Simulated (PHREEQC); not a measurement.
FeCl3 is added in steps, without added water, to 1 kg of water holding 0.3 mol HNO3, 0.0004 mol CuSO4 and 0.087 mol CuCl2, at 20 °C. O2 is buffered at 0.21 atm. No CO2 enters from the air. Only these solids could form: Goethite, Cu(OH)2, Brochantite, Antlerite, Atacamite, Cu2(OH)3NO3, Chalcanthite.

Base run: PHREEQC, ion-association model, wateq4f.dat. Each further column changes one thing. The table gives FeSO4+ (mol/kgw).

```tsv
FeCl3 added (mol)	base	0.013 mol/kgw Na2CO3 added	diluted 2-fold with water	temperature from 20 to 5 °C	no solid may form
0	0	0	0	0	0
0.0225	6.39e-5	6.79e-5	3.51e-5	6.76e-5	6.39e-5
0.045	8.72e-5	9.24e-5	4.23e-5	9.12e-5	8.72e-5
0.0675	0.000100	0.000104	4.66e-5	0.000105	0.000100
0.09	0.000109	0.000109	4.94e-5	0.000114	0.000109
0.1125	0.000114	0.000112	5.15e-5	0.000121	0.000116
0.135	0.000117	0.000116	5.33e-5	0.000127	0.000122
0.165	0.000122	0.000120	5.54e-5	0.000134	0.000129
0.1875	0.000124	0.000123	5.68e-5	0.000138	0.000133
0.21	0.000127	0.000126	5.82e-5	0.000142	0.000137
0.2325	0.000130	0.000129	5.95e-5	0.000146	0.000141
0.255	0.000132	0.000131	6.08e-5	0.000150	0.000144
0.2775	0.000135	0.000134	6.21e-5	0.000153	0.000147
0.3	0.000137	0.000136	6.33e-5	0.000156	0.000150
```

The ionic strength passes 0.7 mol/kgw, the rough limit of the ion-association models, in part of: base; 0.013 mol/kgw Na2CO3 added; diluted 2-fold with water; temperature from 20 to 5 °C; no solid may form. At this temperature some constants are extrapolated from 25 °C, and those without enthalpy data are left unchanged. In at least one series the solution becomes supersaturated in solids that the run did not let form, among them Goethite. Solids allowed in the column '0.013 mol/kgw Na2CO3 added': Goethite, Cu(OH)2, Malachite, Brochantite, Antlerite, Atacamite, Cu2(OH)3NO3, Jarosite-Na, Halite, Mirabilite, Chalcanthite, Nahcolite, Natron.
